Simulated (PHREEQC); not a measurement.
PHREEQC input (ion-association model, phreeqc.dat):

```
SOLUTION 1
  temp 50
  units mol/kgw
  pH 7 charge
  Cl 1.06
  Cu(2) 0.15
  S(6) 0.0083
  K 0.76
  C(4) 1 CO2(g) 0
END
```

Output:

```
Initial solution 1.

-----------------------------Solution composition------------------------------

	Elements           Molality       Moles

	C(4)              1.537e-02   1.537e-02  Equilibrium with CO2(g)
	Cl                1.060e+00   1.060e+00
	Cu(2)             1.500e-01   1.500e-01
	K                 7.600e-01   7.600e-01
	S(6)              8.300e-03   8.300e-03

----------------------------Description of solution----------------------------

                                       pH  =   1.944      Charge balance
                                       pe  =   4.000
    Specific Conductance (µS/cm,  50°C)  = 138309
                        Density (g/cm³)  =   1.03848
                               Volume (L)  =   1.03837
                        Activity of water  =   0.968
                 Ionic strength (mol/kgw)  =   1.016e+00
                       Mass of water (kg)  =   1.000e+00
                 Total alkalinity (eq/kg)  =  -1.660e-02
                       Total CO2 (mol/kg)  =   1.537e-02
                       Temperature (°C)  =  50.00
                  Electrical balance (eq)  =   2.395e-11
 Percent error, 100*(Cat-|An|)/(Cat+|An|)  =   0.00
                               Iterations  =  12
                                  Total H  = 1.110290e+02
                                  Total O  = 5.557016e+01

----------------------------Distribution of species----------------------------

                                               Log       Log       Log    mole V
   Species          Molality    Activity  Molality  Activity     Gamma  cm³/mol

   H+              1.548e-02   1.136e-02    -1.810    -1.944    -0.134      0.00
   OH-             8.249e-12   4.661e-12   -11.084   -11.331    -0.248     -1.53
   H2O             5.551e+01   9.678e-01     1.744    -0.014     0.000     18.23
C(4)          1.537e-02
   CO2             1.534e-02   1.938e-02    -1.814    -1.713     0.102     35.66
   (CO2)2          1.116e-05   1.410e-05    -4.952    -4.851     0.102     71.32
   CuHCO3+         5.565e-06   4.365e-06    -5.255    -5.360    -0.105     (0)
   HCO3-           1.329e-06   8.546e-07    -5.877    -6.068    -0.192     28.73
   CuCO3           2.180e-10   2.755e-10    -9.661    -9.560     0.102     (0)
   CO3-2           2.941e-14   5.033e-15   -13.531   -14.298    -0.767     -1.43
   Cu(CO3)2-2      4.610e-21   1.745e-21   -20.336   -20.758    -0.422     (0)
Cl            1.060e+00
   Cl-             9.489e-01   5.642e-01    -0.023    -0.249    -0.226     19.28
   CuCl+           8.136e-02   4.789e-02    -1.090    -1.320    -0.230     -1.77
   CuCl2           1.474e-02   1.862e-02    -1.832    -1.730     0.102     52.33
   CuCl3-          9.531e-05   5.611e-05    -4.021    -4.251    -0.230     (0)
   CuCl4-2         1.728e-06   2.706e-07    -5.762    -6.568    -0.805     (0)
Cu(2)         1.500e-01
   CuCl+           8.136e-02   4.789e-02    -1.090    -1.320    -0.230     -1.77
   Cu+2            5.295e-02   1.019e-02    -1.276    -1.992    -0.716    -25.24
   CuCl2           1.474e-02   1.862e-02    -1.832    -1.730     0.102     52.33
   CuSO4           8.558e-04   1.081e-03    -3.068    -2.966     0.102     15.38
   CuCl3-          9.531e-05   5.611e-05    -4.021    -4.251    -0.230     (0)
   CuHCO3+         5.565e-06   4.365e-06    -5.255    -5.360    -0.105     (0)
   CuCl4-2         1.728e-06   2.706e-07    -5.762    -6.568    -0.805     (0)
   CuOH+           1.475e-08   8.680e-09    -7.831    -8.061    -0.230     (0)
   Cu2(OH)2+2      8.600e-10   3.256e-10    -9.066    -9.487    -0.422     (0)
   CuCO3           2.180e-10   2.755e-10    -9.661    -9.560     0.102     (0)
   Cu(OH)2         1.222e-12   1.544e-12   -11.913   -11.811     0.102     (0)
   Cu(CO3)2-2      4.610e-21   1.745e-21   -20.336   -20.758    -0.422     (0)
   Cu(OH)3-        1.010e-23   7.925e-24   -22.996   -23.101    -0.105     (0)
   Cu(OH)4-2       3.557e-34   1.347e-34   -33.449   -33.871    -0.422     (0)
H(0)          1.150e-15
   H2              5.752e-16   7.267e-16   -15.240   -15.139     0.102     28.59
K             7.600e-01
   K+              7.568e-01   4.429e-01    -0.121    -0.354    -0.233     10.41
   KSO4-           3.206e-03   2.062e-03    -2.494    -2.686    -0.192     35.50
O(0)          0.000e+00
   O2              0.000e+00   0.000e+00   -54.789   -54.687     0.102     31.92
S(6)          8.300e-03
   KSO4-           3.206e-03   2.062e-03    -2.494    -2.686    -0.192     35.50
   SO4-2           3.107e-03   4.431e-04    -2.508    -3.354    -0.846     20.72
   HSO4-           1.131e-03   8.875e-04    -2.946    -3.052    -0.105     42.28
   CuSO4           8.558e-04   1.081e-03    -3.068    -2.966     0.102     15.38

------------------------------Saturation indices-------------------------------

  Phase               SI** log IAP   log K(323 K,   1 atm)

  CO2(g)           -0.00     -1.71   -1.71  CO2	 Pressure   1.0 atm, phi 0.996
  H2(g)           -12.00    -15.14   -3.14  H2
  H2O(g)           -0.93     -0.01    0.92  H2O
  O2(g)           -51.66    -54.69   -3.03  O2
  Sylvite          -1.62     -0.60    1.02  KCl

**For a gas, SI = log10(fugacity). Fugacity = pressure * phi / 1 atm.
  For ideal gases, phi = 1.
```

No solid was allowed to form. Ionic strength above about 0.7 mol/kgw puts this run outside the model's range. Species that the database lacks are ignored. At this temperature some constants are extrapolated from 25 °C, and those without enthalpy data are left unchanged. Rows of some solids may be left out of the saturation table. The pe isn't typed and stays at its default of 4, so the indices of metals, sulfur and redox gases mean little. The printed conductance leaves out ions that have no diffusion coefficient in the database. Solids whose constants lack an enthalpy keep their 25 °C log K in the table.
